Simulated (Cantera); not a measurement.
## Premixed flame

A freely propagating, adiabatic, planar premixed flame of 3.78 % C₂H₄, 16.4 % O₂, 70.7 % N₂, 9.07 % H₂, equivalence ratio 0.97, unburnt at 348 K and 5.00 bar; mixture-averaged transport, grid criteria slope 0.08 and curve 0.16, no radiation.

Cantera simulation using GRI-Mech 3.0 (53 species, 325 reactions); the numbers are that mechanism's predictions, not measurements. GRI-Mech 3.0 was tuned for natural gas; its chemistry of ethylene as a main component is partial and can be far from experiment. Burning velocities carry a grid error of a few per cent, more on coarse grids.

```json
[
 {"z (mm)": "-0.206", "T (K)": "348", "u (m/s)": "0.736", "x C₂H₄": "0.0378", "x O₂": "0.165", "x H₂O": "2.40e-6", "x OH": "<1e-8", "x CO₂": "<1e-8", "x N₂O": "<1e-8"},
 {"z (mm)": "-0.137", "T (K)": "349", "u (m/s)": "0.736", "x C₂H₄": "0.0379", "x O₂": "0.165", "x H₂O": "4.05e-5", "x OH": "<1e-8", "x CO₂": "2.75e-7", "x N₂O": "<1e-8"},
 {"z (mm)": "-0.103", "T (K)": "352", "u (m/s)": "0.740", "x C₂H₄": "0.0380", "x O₂": "0.165", "x H₂O": "0.000258", "x OH": "<1e-8", "x CO₂": "2.78e-6", "x N₂O": "<1e-8"},
 {"z (mm)": "-0.0687", "T (K)": "380", "u (m/s)": "0.792", "x C₂H₄": "0.0382", "x O₂": "0.166", "x H₂O": "0.00273", "x OH": "1.05e-8", "x CO₂": "6.05e-5", "x N₂O": "<1e-8"},
 {"z (mm)": "-0.0344", "T (K)": "666", "u (m/s)": "1.38", "x C₂H₄": "0.0333", "x O₂": "0.150", "x H₂O": "0.0293", "x OH": "1.45e-5", "x CO₂": "0.00183", "x N₂O": "1.48e-8"},
 {"z (mm)": "-0.0172", "T (K)": "1095", "u (m/s)": "2.27", "x C₂H₄": "0.0205", "x O₂": "0.117", "x H₂O": "0.0668", "x OH": "0.000288", "x CO₂": "0.00697", "x N₂O": "5.86e-8"},
 {"z (mm)": "0", "T (K)": "1531", "u (m/s)": "3.19", "x C₂H₄": "0.00552", "x O₂": "0.0759", "x H₂O": "0.108", "x OH": "0.00150", "x CO₂": "0.0166", "x N₂O": "1.61e-7"},
 {"z (mm)": "0.0172", "T (K)": "1771", "u (m/s)": "3.70", "x C₂H₄": "0.000454", "x O₂": "0.0471", "x H₂O": "0.134", "x OH": "0.00410", "x CO₂": "0.0279", "x N₂O": "3.11e-7"},
 {"z (mm)": "0.0344", "T (K)": "1880", "u (m/s)": "3.91", "x C₂H₄": "1.56e-5", "x O₂": "0.0334", "x H₂O": "0.145", "x OH": "0.00624", "x CO₂": "0.0380", "x N₂O": "4.36e-7"},
 {"z (mm)": "0.0687", "T (K)": "1993", "u (m/s)": "4.12", "x C₂H₄": "2.00e-8", "x O₂": "0.0242", "x H₂O": "0.151", "x OH": "0.00736", "x CO₂": "0.0506", "x N₂O": "5.32e-7"},
 {"z (mm)": "0.137", "T (K)": "2104", "u (m/s)": "4.32", "x C₂H₄": "<1e-8", "x O₂": "0.0186", "x H₂O": "0.156", "x OH": "0.00688", "x CO₂": "0.0601", "x N₂O": "5.60e-7"},
 {"z (mm)": "0.275", "T (K)": "2190", "u (m/s)": "4.47", "x C₂H₄": "<1e-8", "x O₂": "0.0148", "x H₂O": "0.161", "x OH": "0.00563", "x CO₂": "0.0660", "x N₂O": "5.65e-7"},
 {"z (mm)": "0.550", "T (K)": "2249", "u (m/s)": "4.57", "x C₂H₄": "<1e-8", "x O₂": "0.0121", "x H₂O": "0.165", "x OH": "0.00437", "x CO₂": "0.0703", "x N₂O": "5.23e-7"}
]
```
x: mole fraction of selected species; z is measured from the peak of heat release.

laminar burning velocity: 73.7 cm/s
thermal thickness: 0.0687 mm
peak x(OH): 0.00738
grid points: 143
